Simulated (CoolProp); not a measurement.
CHF3 (R23) at 298.59 K and 3.25 MPa flows at 0.085 m/s in a round tube of 12.7 mm bore and 15 µm roughness, fully developed (64/Re and Nu = 3.66 if laminar; Colebrook and Gnielinski if turbulent). Each further row changes one setting.

Computed with CoolProp (reference Helmholtz-energy equation of state, Penoncello 2003).

| case | Reynolds number | Darcy friction factor | pressure drop (Pa/m) | heat-transfer coefficient (W/(m² K)) | mass flow (kg/h) |
|---|---|---|---|---|---|
| as stated | [?] | 0.0337 | [?] | [?] | [?] |
| velocity 0.17 m/s | 17300 | [?] | 4.37 | 97.7 | [?] |
| diameter 25.4 mm | 17300 | 0.0280 | 0.526 | 47.1 | 20.5 |

Q: Complete the blanks.

A: 
- as stated, Reynolds number: 8670
- as stated, pressure drop (Pa/m): 1.27
- as stated, heat-transfer coefficient (W/(m² K)): 52.9
- as stated, mass flow (kg/h): 5.12
- velocity 0.17 m/s, Darcy friction factor: 0.0291
- velocity 0.17 m/s, mass flow (kg/h): 10.2

Viscosity comes from a separate model (Shan 2000). Thermal conductivity comes from a separate model (Shan 2000).
